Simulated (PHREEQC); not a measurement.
PHREEQC input (ion-association model, phreeqc.dat):

```
SOLUTION 1
  temp 25
  units mmol/kgw
  pH 7 charge
  Cl 4.8
  Zn 2.4
  S(6) 0.21
  Fe(2) 0.21
END
```

Output (species under 1e-10 mol/kgw left out):

```
Initial solution 1.

-----------------------------Solution composition------------------------------

	Elements           Molality       Moles

	Cl                4.800e-03   4.800e-03
	Fe(2)             2.100e-04   2.100e-04
	S(6)              2.100e-04   2.100e-04
	Zn                2.400e-03   2.400e-03

----------------------------Description of solution----------------------------

                                       pH  =   5.842      Charge balance
                                       pe  =   4.000
    Specific Conductance (µS/cm,  25°C)  = 605
                        Density (g/cm³)  =   0.99737
                               Volume (L)  =   1.00299
                        Activity of water  =   1.000
                 Ionic strength (mol/kgw)  =   7.809e-03
                       Mass of water (kg)  =   1.000e+00
                 Total alkalinity (eq/kg)  =   4.984e-13
                       Temperature (°C)  =  25.00
                  Electrical balance (eq)  =   1.622e-11
 Percent error, 100*(Cat-|An|)/(Cat+|An|)  =   0.00
                               Iterations  =   5
                                  Total H  = 1.110124e+02
                                  Total O  = 5.550706e+01

----------------------------Distribution of species----------------------------

                                               Log       Log       Log    mole V
   Species          Molality    Activity  Molality  Activity     Gamma  cm³/mol

   H+              1.564e-06   1.440e-06    -5.806    -5.842    -0.036      0.00
   OH-             7.722e-09   7.028e-09    -8.112    -8.153    -0.041     -4.05
   H2O             5.551e+01   9.999e-01     1.744    -0.000     0.000     18.07
Cl            4.800e-03
   Cl-             4.778e-03   4.351e-03    -2.321    -2.361    -0.041     18.13
   ZnCl+           2.088e-05   1.902e-05    -4.680    -4.721    -0.040    -13.88
   FeCl+           9.535e-07   8.692e-07    -6.021    -6.061    -0.040     (0)
   ZnOHCl          1.622e-07   1.625e-07    -6.790    -6.789     0.001     (0)
   ZnCl2           8.652e-08   8.667e-08    -7.063    -7.062     0.001    102.03
   ZnCl3-          4.644e-10   4.231e-10    -9.333    -9.374    -0.040     16.98
Fe(2)         2.100e-04
   Fe+2            2.061e-04   1.447e-04    -3.686    -3.839    -0.154    -21.96
   FeSO4           2.924e-06   2.929e-06    -5.534    -5.533     0.001     18.97
   FeCl+           9.535e-07   8.692e-07    -6.021    -6.061    -0.040     (0)
   FeOH+           3.479e-08   3.177e-08    -7.459    -7.498    -0.039     (0)
S(6)          2.100e-04
   SO4-2           1.637e-04   1.138e-04    -3.786    -3.944    -0.158     14.73
   ZnSO4           4.327e-05   4.334e-05    -4.364    -4.363     0.001     21.71
   FeSO4           2.924e-06   2.929e-06    -5.534    -5.533     0.001     18.97
   Zn(SO4)2-2      5.808e-08   4.010e-08    -7.236    -7.397    -0.161    -12.87
   HSO4-           1.748e-08   1.594e-08    -7.757    -7.798    -0.040     40.33
Zn            2.400e-03
   Zn+2            2.334e-03   1.624e-03    -2.632    -2.789    -0.157    -25.18
   ZnSO4           4.327e-05   4.334e-05    -4.364    -4.363     0.001     21.71
   ZnCl+           2.088e-05   1.902e-05    -4.680    -4.721    -0.040    -13.88
   ZnOH+           1.357e-06   1.237e-06    -5.868    -5.908    -0.040     (0)
   ZnOHCl          1.622e-07   1.625e-07    -6.790    -6.789     0.001     (0)
   ZnCl2           8.652e-08   8.667e-08    -7.063    -7.062     0.001    102.03
   Zn(SO4)2-2      5.808e-08   4.010e-08    -7.236    -7.397    -0.161    -12.87
   Zn(OH)2         9.841e-09   9.859e-09    -8.007    -8.006     0.001     (0)
   ZnCl3-          4.644e-10   4.231e-10    -9.333    -9.374    -0.040     16.98

------------------------------Saturation indices-------------------------------

  Phase               SI** log IAP   log K(298 K,   1 atm)

  H2(g)           -19.73    -22.83   -3.10  H2
  H2O(g)           -1.50     -0.00    1.50  H2O
  Melanterite      -5.57     -7.78   -2.21  FeSO4:7H2O
  O2(g)           -43.82    -46.71   -2.89  O2
  Zn(OH)2(e)       -2.61      8.89   11.50  Zn(OH)2

**For a gas, SI = log10(fugacity). Fugacity = pressure * phi / 1 atm.
  For ideal gases, phi = 1.
```

Precipitation was switched off in this run. Rows of some solids may be left out of the saturation table. The pe isn't typed and stays at its default of 4, so the indices of metals, sulfur and redox gases mean little.
